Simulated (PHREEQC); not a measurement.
PHREEQC input (ion-association model, phreeqc.dat):

```
SOLUTION 1
  temp 85
  units mol/kgw
  pH 7 charge
  Cl 0.183
  Fe(3) 0.061
  C(4) 0.0029
  Na 0.3829
  S(6) 0.19
END
```

Output (species under 1e-10 mol/kgw left out):

```
Initial solution 1.

-----------------------------Solution composition------------------------------

	Elements           Molality       Moles

	C(4)              2.900e-03   2.900e-03
	Cl                1.830e-01   1.830e-01
	Fe(3)             6.100e-02   6.100e-02
	Na                3.829e-01   3.829e-01
	S(6)              1.900e-01   1.900e-01

----------------------------Description of solution----------------------------

                                       pH  =   2.690      Charge balance
                                       pe  =   4.000
    Specific Conductance (µS/cm,  85°C)  = 77993
                        Density (g/cm³)  =   0.99833
                               Volume (L)  =   1.03928
                        Activity of water  =   0.988
                 Ionic strength (mol/kgw)  =   5.546e-01
                       Mass of water (kg)  =   1.000e+00
                 Total alkalinity (eq/kg)  =  -1.191e-01
                       Total CO2 (mol/kg)  =   2.900e-03
                       Temperature (°C)  =  85.00
                  Electrical balance (eq)  =   2.265e-10
 Percent error, 100*(Cat-|An|)/(Cat+|An|)  =   0.00
                               Iterations  =  12
                                  Total H  = 1.110613e+02
                                  Total O  = 5.629790e+01

----------------------------Distribution of species----------------------------

                                               Log       Log       Log    mole V
   Species          Molality    Activity  Molality  Activity     Gamma  cm³/mol

   H+              2.764e-03   2.042e-03    -2.558    -2.690    -0.132      0.00
   OH-             2.621e-10   1.549e-10    -9.582    -9.810    -0.228     -3.10
   H2O             5.551e+01   9.875e-01     1.744    -0.005     0.000     18.60
C(4)          2.900e-03
   CO2             2.897e-03   3.292e-03    -2.538    -2.483     0.055     37.74
   HCO3-           1.064e-06   6.998e-07    -5.973    -6.155    -0.182     27.42
   (CO2)2          7.174e-07   8.152e-07    -6.144    -6.089     0.055     75.48
   NaHCO3          6.162e-08   7.001e-08    -7.210    -7.155     0.055      1.80
Cl            1.830e-01
   Cl-             1.797e-01   1.095e-01    -0.745    -0.961    -0.215     18.22
   FeCl+2          3.097e-03   5.371e-04    -2.509    -3.270    -0.761     (0)
   FeCl2+          8.358e-05   5.394e-05    -4.078    -4.268    -0.190     (0)
   FeCl3           5.199e-07   5.907e-07    -6.284    -6.229     0.055     (0)
Fe(3)         6.100e-02
   FeSO4+          2.531e-02   1.633e-02    -1.597    -1.787    -0.190     (0)
   FeOH+2          1.136e-02   1.970e-03    -1.945    -2.706    -0.761     (0)
   Fe(SO4)2-       9.086e-03   6.424e-03    -2.042    -2.192    -0.151     (0)
   Fe2(OH)2+4      3.399e-03   1.326e-05    -2.469    -4.878    -2.409     (0)
   Fe(OH)2+        3.189e-03   2.097e-03    -2.496    -2.678    -0.182     (0)
   FeCl+2          3.097e-03   5.371e-04    -2.509    -3.270    -0.761     (0)
   FeHSO4+2        5.599e-04   1.399e-04    -3.252    -3.854    -0.602     (0)
   Fe+3            5.087e-04   3.333e-05    -3.294    -4.477    -1.184     (0)
   Fe3(OH)4+5      3.361e-04   5.787e-08    -3.474    -7.238    -3.764     (0)
   FeCl2+          8.358e-05   5.394e-05    -4.078    -4.268    -0.190     (0)
   Fe(OH)3         1.014e-06   1.152e-06    -5.994    -5.938     0.055     (0)
   FeCl3           5.199e-07   5.907e-07    -6.284    -6.229     0.055     (0)
Na            3.829e-01
   Na+             3.464e-01   2.361e-01    -0.460    -0.627    -0.167      0.90
   NaSO4-          3.653e-02   2.402e-02    -1.437    -1.619    -0.182     16.53
   NaHCO3          6.162e-08   7.001e-08    -7.210    -7.155     0.055      1.80
S(6)          1.900e-01
   SO4-2           8.977e-02   1.479e-02    -1.047    -1.830    -0.783     19.37
   NaSO4-          3.653e-02   2.402e-02    -1.437    -1.619    -0.182     16.53
   FeSO4+          2.531e-02   1.633e-02    -1.597    -1.787    -0.190     (0)
   HSO4-           1.966e-02   1.390e-02    -1.706    -1.857    -0.151     42.28
   Fe(SO4)2-       9.086e-03   6.424e-03    -2.042    -2.192    -0.151     (0)
   FeHSO4+2        5.599e-04   1.399e-04    -3.252    -3.854    -0.602     (0)

------------------------------Saturation indices-------------------------------

  Phase               SI** log IAP   log K(358 K,   1 atm)

  CO2(g)           -0.56     -2.48   -1.92  CO2
  Fe(OH)3(a)       -1.31      3.58    4.89  Fe(OH)3
  Goethite          6.36      3.58   -2.78  FeOOH
  H2(g)           -13.62    -16.75   -3.12  H2
  H2O(g)           -0.25     -0.01    0.25  H2O
  Halite           -3.20     -1.59    1.61  NaCl
  Hematite         14.96      7.17   -7.80  Fe2O3
  O2(g)           -39.67    -42.78   -3.11  O2

**For a gas, SI = log10(fugacity). Fugacity = pressure * phi / 1 atm.
  For ideal gases, phi = 1.
```

This is a speciation only: nothing precipitates in the calculation. The solution is supersaturated, for example in Hematite (slow to form), Goethite (slow to form), so a real one may precipitate; this is no full list. Constants without temperature data keep their 25 °C values here. Rows of some solids may be left out of the saturation table. The pe isn't typed and stays at its default of 4, so the indices of metals, sulfur and redox gases mean little. The printed conductance leaves out ions that have no diffusion coefficient in the database. Solids whose constants lack an enthalpy keep their 25 °C log K in the table.
